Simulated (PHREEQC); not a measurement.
Predominance of Mn at 25 °C: total Mn 2e-05 mol/kgw, in an inert sodium salt; pH is set by adding NaOH or an inert acid, and the ionic strength runs from 0.0011 to 0.14 mol/kgw over the map. No CO2 enters from the air. The second axis is pe, inside the stability field of water, with full redox equilibrium. Only these solids could form: Pyrochroite, Pyrolusite, Manganite, Hausmannite, Bixbyite.  Each point names the form that holds most of the Mn.

Model: ion-association model, wateq4f.dat, run in PHREEQC.

**Question.** Which form predominates at each of these points? (1) pH 12, pe -10 (Eh -0.59 V); (2) pH 4, pe 8 (Eh 0.47 V); (3) pH 11, pe 0.5 (Eh 0.03 V); (4) pH 8, pe 11 (Eh 0.65 V); (5) pH 3, pe 8 (Eh 0.47 V); (6) pH 13, pe -1 (Eh -0.06 V).

**Answer.** (1) Pyrochroite (solid); (2) Mn+2; (3) Hausmannite (solid); (4) Pyrolusite (solid); (5) Mn+2; (6) Hausmannite (solid).

Phases and species missing from the database can't appear, and slow reactions may keep a real system off this map.
